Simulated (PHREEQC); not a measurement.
Synthetic water in mg/L, 34 °C, pH 6.4, pe -1.1:

```
constituent             mg/L
------------------  --------
Na                   0.00714
K                    0.00302
Ca                    0.0288
Mg                   0.00112
Cl                     0.015
S(6) as SO4           0.0446
Alkalinity as HCO3    0.0389
B                   0.000174
Ba                  0.000873
Mn(2)                0.00215
```

Cl is adjusted to close the charge balance.
Valence states are taken as typed.

Model: ion-association model, wateq4f.dat, run in PHREEQC.

```csv
quantity,before,after
ionic strength (mol/kgw),3.68e-6,1.03e-5
HCO3- (mol/kgw),9.88e-7,2.27e-6
CO2 (mol/kgw),8.07e-7,1.85e-6
CO3-2 (mol/kgw),1.38e-10,3.17e-10
CaSO4 (mol/kgw),7.09e-11,6.31e-10
SI of Barite (BaSO4),-4.69,-3.75
SI of Rhodochrosite (MnCO3),-6.12,-5.28
```

### Question
Name the change that produced these shifts.
A. pH from 6.4 to 7.4 at the same alkalinity
B. temperature from 34 to 10 °C at the same typed pH
C. pH from 6.4 to 6.9 at the same alkalinity
D. all concentrations times 3 at the same typed pH

### Answer
D, all concentrations times 3 at the same typed pH

Precipitation was switched off in this run.
